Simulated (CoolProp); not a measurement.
The fluid at 293.15 K and 11.3 MPa is throttled through a valve to 6.54 MPa with no heat exchange. The same conditions are run with several fluids, on thermodynamics alone (safety and materials aside).

Values from CoolProp's reference Helmholtz-energy equation of state of each fluid (acetone: Lemmon 2006; sulfur dioxide: Gao 2016; R1123: Akasaka 2020; the fluoroketone C6F12O (FK-5-1-12): McLinden 2015; tetradecamethylhexasiloxane (MD4M): Thol 2019).

Task: Rank acetone, sulfur dioxide, R1123, the fluoroketone C6F12O (FK-5-1-12), tetradecamethylhexasiloxane (MD4M) by temperature change (K), highest first.

Result: tetradecamethylhexasiloxane (MD4M) (+2.2), acetone (+1.7), the fluoroketone C6F12O (FK-5-1-12) (+1.4), sulfur dioxide (+1.1), R1123 (-0.4)

```
fluid                                final density (kg/m³)
-----------------------------------  ---------------------
acetone                                                795
sulfur dioxide                                        1390
R1123                                                 1070
the fluoroketone C6F12O (FK-5-1-12)                   1640
tetradecamethylhexasiloxane (MD4M)                     897
```
